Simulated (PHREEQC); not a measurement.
PHREEQC input (ion-association model, phreeqc.dat):

```
SOLUTION 1
  temp 32
  units mol/kgw
  pH 7 charge
  F 0.013
  N(-3) 0.013
END
```

Output:

```
Initial solution 1.

-----------------------------Solution composition------------------------------

	Elements           Molality       Moles

	F                 1.300e-02   1.300e-02
	N(-3)             1.300e-02   1.300e-02

----------------------------Description of solution----------------------------

                                       pH  =   6.156      Charge balance
                                       pe  =   4.000
    Specific Conductance (µS/cm,  32°C)  = 1802
                        Density (g/cm³)  =   0.99528
                               Volume (L)  =   1.00522
                        Activity of water  =   1.000
                 Ionic strength (mol/kgw)  =   1.299e-02
                       Mass of water (kg)  =   1.000e+00
                 Total alkalinity (eq/kg)  =  -6.785e-18
                       Temperature (°C)  =  32.00
                  Electrical balance (eq)  =   1.217e-16
 Percent error, 100*(Cat-|An|)/(Cat+|An|)  =   0.00
                               Iterations  =   5
                                  Total H  = 1.110644e+02
                                  Total O  = 5.550622e+01

----------------------------Distribution of species----------------------------

                                               Log       Log       Log    mole V
   Species          Molality    Activity  Molality  Activity     Gamma  cm³/mol

   H+              7.726e-07   6.982e-07    -6.112    -6.156    -0.044      0.00
   OH-             2.735e-08   2.426e-08    -7.563    -7.615    -0.052     -3.80
   H2O             5.551e+01   9.996e-01     1.744    -0.000     0.000     18.11
F             1.300e-02
   F-              1.298e-02   1.152e-02    -1.887    -1.939    -0.052     -1.20
   HF              1.367e-05   1.371e-05    -4.864    -4.863     0.001     12.79
   HF2-            7.148e-07   6.359e-07    -6.146    -6.197    -0.051     22.40
H(0)          6.429e-24
   H2              3.215e-24   3.224e-24   -23.493   -23.492     0.001     28.60
N(-3)         1.300e-02
   NH4+            1.298e-02   1.147e-02    -1.887    -1.940    -0.054     18.20
   NH3             1.513e-05   1.517e-05    -4.820    -4.819     0.001     24.65
O(0)          0.000e+00
   O2              0.000e+00   0.000e+00   -43.191   -43.190     0.001     30.91

------------------------------Saturation indices-------------------------------

  Phase               SI** log IAP   log K(305 K,   1 atm)

  H2(g)           -20.38    -23.49   -3.12  H2
  H2O(g)           -1.33     -0.00    1.33  H2O
  NH3(g)           -6.47     -4.82    1.65  NH3
  O2(g)           -40.25    -43.19   -2.94  O2

**For a gas, SI = log10(fugacity). Fugacity = pressure * phi / 1 atm.
  For ideal gases, phi = 1.
```

No solid was allowed to form. Rows of some solids may be left out of the saturation table. The pe isn't typed and stays at its default of 4, so the indices of metals, sulfur and redox gases mean little. Solids whose constants lack an enthalpy keep their 25 °C log K in the table.
